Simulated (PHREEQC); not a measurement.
A solution holds 12 mmol/kgw SrCl2, 0.052 mmol/kgw CO2 and 8.5 mmol/kgw MgSO4, at 25 °C. Closed to the air; pH follows from the charge balance.

Computed with PHREEQC (ion-association model, phreeqc.dat).

This is a speciation only: nothing precipitates in the calculation.

Task: Order these S species by the share of S that they hold, largest first: SrSO4, SO4-2, MgSO4.

Result: SO4-2 (58 %), SrSO4 (23 %), MgSO4 (19 %)

The pH is 5.36 and the ionic strength 0.0556 mol/kgw. The solution is supersaturated, for example in Celestite, so a real one may precipitate; this is no full list.
